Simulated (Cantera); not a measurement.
**Reactions in the system Ba-N-O**

Standard-state values (1 bar) from the NASA 1993 polynomials, evaluated with Cantera. Values are per mole of reaction as written; species without (g) are pure solids or liquids, kept so even where they would boil at 1 bar.

2 Ba + NO2(g) → 2 BaO + N(g)

```
T (K)  ΔH° (kJ)  ΔS° (J/K)  ΔG° (kJ)  log10 K  condensed phases
-----  --------  ---------  --------  -------  ----------------
300      -657.7      -67.3    -637.5   111.00     Ba(s), BaO(s)
850      -649.5      -50.3    -606.8    37.29     Ba(s), BaO(s)
1050     -664.4      -65.1    -596.0    29.65     Ba(l), BaO(s)
1250     -663.7      -64.6    -583.1    24.36     Ba(l), BaO(s)
1450     -662.7      -63.8    -570.2    20.54     Ba(l), BaO(s)
1650     -661.4      -62.9    -557.5    17.65     Ba(l), BaO(s)
1850     -659.7      -61.9    -545.0    15.39     Ba(l), BaO(s)
2050     -657.5      -60.9    -532.8    13.57     Ba(l), BaO(s)
2250     -655.0      -59.7    -520.7    12.09     Ba(l), BaO(s)
2450     -534.9       -7.2    -517.3    11.03     Ba(l), BaO(l)
2650     -531.9       -6.0    -516.0    10.17     Ba(l), BaO(l)
```

NO(g) + Ba → BaO + N(g)

| T (K) | ΔH° (kJ) | ΔS° (J/K) | ΔG° (kJ) | log10 K | condensed phases |
|---|---|---|---|---|---|
| 300 | -166.7 | -47.7 | -152.4 | 26.53 | Ba(s), BaO(s) |
| 850 | -161.6 | -37.6 | -129.6 | 7.97 | Ba(s), BaO(s) |
| 1050 | -168.5 | -44.4 | -121.8 | 6.06 | Ba(l), BaO(s) |
| 1250 | -167.6 | -43.6 | -113.0 | 4.72 | Ba(l), BaO(s) |
| 1450 | -166.5 | -42.8 | -104.4 | 3.76 | Ba(l), BaO(s) |
| 1650 | -165.3 | -42.1 | -95.9 | 3.04 | Ba(l), BaO(s) |
| 1850 | -163.8 | -41.2 | -87.5 | 2.47 | Ba(l), BaO(s) |
| 2050 | -162.2 | -40.4 | -79.4 | 2.02 | Ba(l), BaO(s) |
| 2250 | -160.4 | -39.6 | -71.4 | 1.66 | Ba(l), BaO(s) |
| 2450 | -99.7 | -13.1 | -67.8 | 1.44 | Ba(l), BaO(l) |
| 2650 | -97.7 | -12.2 | -65.2 | 1.29 | Ba(l), BaO(l) |

2 Ba + 2 NO(g) → 2 BaO + N2(g)

```
T (K)  ΔH° (kJ)  ΔS° (J/K)  ΔG° (kJ)  log10 K  condensed phases
-----  --------  ---------  --------  -------  ----------------
300     -1278.8     -210.4   -1215.6   211.66     Ba(s), BaO(s)
850     -1274.8     -202.4   -1102.8    67.77     Ba(s), BaO(s)
1050    -1290.5     -218.0   -1061.5    52.81     Ba(l), BaO(s)
1250    -1290.3     -217.9   -1017.9    42.54     Ba(l), BaO(s)
1450    -1289.6     -217.4    -974.4    35.10     Ba(l), BaO(s)
1650    -1288.5     -216.7    -931.0    29.47     Ba(l), BaO(s)
1850    -1286.9     -215.7    -887.8    25.07     Ba(l), BaO(s)
2050    -1284.8     -214.7    -844.7    21.52     Ba(l), BaO(s)
2250    -1282.2     -213.5    -801.9    18.62     Ba(l), BaO(s)
2450    -1161.9     -160.9    -767.7    16.37     Ba(l), BaO(l)
2650    -1158.7     -159.6    -735.7    14.50     Ba(l), BaO(l)
```
